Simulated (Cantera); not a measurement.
Predominance diagram of Mg at 827 °C against the partial pressures of O2 and Cl2 (log10, bar). Cantera with NASA thermochemical tables; ideal gases at 1 bar, condensed phases pure. Candidates: Mg(l), MgCl2(l), MgO(s). Only these pure phases compete in this equilibrium. Not in the tables: oxide halides.

```
log p(Cl2) \ log p(O2)
        columns: -36, -34.2, -32.3, -30.4, -28.6, -26.8, -24.9, -23, -21.2, -19.3, -17.5, -15.6, -13.8, -12, -10.1, -8.2, -6.4, -4.5, -2.7, -0.9, 1
      1  A A A A A A A A A A A A A A A A A A A A A
   -1.4  A A A A A A A A A A A A A A A A A A B B B
   -3.8  A A A A A A A A A A A A A A A B B B B B B
   -6.1  A A A A A A A A A A A A A B B B B B B B B
   -8.5  A A A A A A A A A A B B B B B B B B B B B
  -10.9  A A A A A A A A B B B B B B B B B B B B B
  -13.2  A A A A A B B B B B B B B B B B B B B B B
  -15.6  A A A B B B B B B B B B B B B B B B B B B
    -18  B B B B B B B B B B B B B B B B B B B B B
```

A: MgCl2(l); B: MgO(s).
